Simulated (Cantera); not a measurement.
# Adiabatic ignition

An adiabatic, constant-pressure homogeneous reactor starts with 10.6 % C₂H₄, 18.7 % O₂, 70.6 % N₂, at 1700 K and 34000 Pa.

Computed with Cantera and GRI-Mech 3.0 (53 species, 325 reactions). GRI-Mech 3.0 was tuned for natural gas; its chemistry of ethylene as a main component is partial and can be far from experiment.

```csv
t (s),T (K),x C₂H₄,x O₂,x H₂O₂,x HCO,x CH₄
5.00e-6,1700,0.106,0.187,6.49e-12,4.78e-8,6.97e-9
1.04e-5,1700,0.106,0.187,8.28e-10,3.37e-7,1.20e-7
2.17e-5,1700,0.105,0.186,1.72e-6,1.46e-5,7.49e-6
4.51e-5,2441,0.00244,0.0586,3.53e-6,0.000320,0.00144
9.40e-5,2949,<1e-12,0.00164,4.89e-8,2.60e-7,4.71e-12
0.000196,2929,<1e-12,0.00177,4.60e-8,2.46e-7,<1e-12
0.000408,2899,<1e-12,0.00197,4.17e-8,2.27e-7,<1e-12
0.000849,2861,<1e-12,0.00220,3.66e-8,2.09e-7,<1e-12
0.00177,2830,<1e-12,0.00234,3.26e-8,1.98e-7,<1e-12
0.00368,2818,<1e-12,0.00235,3.10e-8,1.95e-7,<1e-12
0.00766,2816,<1e-12,0.00233,3.07e-8,1.95e-7,<1e-12
0.0160,2816,<1e-12,0.00233,3.07e-8,1.95e-7,<1e-12
0.0332,2816,<1e-12,0.00233,3.07e-8,1.95e-7,<1e-12
0.0692,2816,<1e-12,0.00233,3.07e-8,1.95e-7,<1e-12
0.144,2816,<1e-12,0.00233,3.07e-8,1.95e-7,<1e-12
0.300,2816,<1e-12,0.00233,3.07e-8,1.95e-7,<1e-12
```
x: mole fraction; the columns are a selection and need not sum to one.

```yaml
time_of_steepest_temperature_rise: 45.8 µs
temperature at 0.300 s: 2816 K
equilibrium_temperature: 2816 K
x(C₂H₄) at 0.300 s: <1e-12 (gas-phase equilibrium <1e-12)
x(O₂) at 0.300 s: 0.00233 (gas-phase equilibrium 0.00233)
x(H₂O₂) at 0.300 s: 3.07e-8 (gas-phase equilibrium 3.07e-8)
```
